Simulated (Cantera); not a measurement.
A perfectly stirred reactor is fed with 11.3 % C2H4, 18.6 % O2, 70.1 % N2, at 410000 Pa; it is adiabatic with a 398 K inlet, and is followed from long to short residence time, starting on the burning branch (τ in s: 0.15, 0.063, 0.026, 0.011, 0.0044, 0.0018, 0.00075, 0.00031, 0.00013, 5.3e-05, 2.2e-05, 9e-06).

Cantera simulation using GRI-Mech 3.0 (53 species, 325 reactions); the numbers are that mechanism's predictions, not measurements. GRI-Mech 3.0 was tuned for natural gas; its chemistry of ethylene as a main component is partial and can be far from experiment.

Q: Predict: blow-out, bracketed by the residence times tried; x(C2H4) at τ = 0.150 s; x(O2) at τ = 0.150 s; x(CO2) at τ = 0.150 s; x(N2O) at τ = 0.150 s; x(H2O) at τ = 0.150 s; x(C2H4) at τ = 0.750 ms; x(O2) at τ = 0.750 ms; x(CO2) at τ = 0.750 ms; x(N2O) at τ = 0.750 ms; x(H2O) at τ = 0.750 ms.

A: 
```json
{
 "blow_out_bracketed_by_the_residence_times_tried": "burning at 53.0 µs, out at 22.0 µs",
 "x(C2H4) at τ = 0.150 s": "5.69e-6",
 "x(O2) at τ = 0.150 s": "3.42e-5",
 "x(CO2) at τ = 0.150 s": "0.0327",
 "x(N2O) at τ = 0.150 s": "6.35e-9",
 "x(H2O) at τ = 0.150 s": "0.0965",
 "x(C2H4) at τ = 0.750 ms": "0.000353",
 "x(O2) at τ = 0.750 ms": "0.00240",
 "x(CO2) at τ = 0.750 ms": "0.0397",
 "x(N2O) at τ = 0.750 ms": "4.52e-8",
 "x(H2O) at τ = 0.750 ms": "0.113"
}
```
